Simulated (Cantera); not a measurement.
**Equilibrium for carbothermic reduction: SiO2 + CH4 + CO**

Charge: 1 mol SiO2, 0.67 mol CH4, a varied amount of CO, equilibrated at 0.133 bar.

Cantera equilibrium calculation (NASA polynomials, part measured and part estimated; ideal gas, pure solids and liquids). Candidate condensed phases: C, C6H6, C7H8, C8H18, H2O, Si, SiC, SiO2; 123 gas species. Mutual solubility and eutectic melting of coexisting phases are not modelled. The tables hold silica as quartz up to 1696 K and as liquid above; real silica turns to tridymite and cristobalite and melts near 1996 K. Rates play no part.

Stable condensed phases:

```
T in °C \ n(CO) in mol
         0.025 0.037 0.054 0.079  0.12  0.17  0.24  0.36  0.52  0.76   1.1   1.6   2.3
   2252      A     A     A     A     A     A     A     A     A     A     A     A     A
   2102      B     B     B     B     B     B     B     B     B     A     A     A     A
   1952      B     B     B     B     B     B     B     B     B     B     B     B     B
   1802      B     B     B     B     B     B     B     B     B     B     B     B     B
   1652      B     B     B     B     B     B     B     B     B     B     B     B     B
   1502      C     C     C     C     C     C     C     C     C     C     C     C     C
   1352      C     C     C     C     C     C     C     C     C     C     C     C     C
   1202      D     D     D     D     D     E     E     E     E     E     E     E     E
   1052      E     E     E     E     E     E     E     E     E     E     E     E     E
    902      E     E     E     E     E     E     E     E     E     E     E     E     E
    752      E     E     E     E     E     E     E     E     E     E     E     E     E
    602      E     E     E     E     E     E     E     E     E     E     E     E     E
```

A: gas only; B: SiO2; C: SiC + SiO2; D: C + SiC + SiO2; E: C + SiO2.
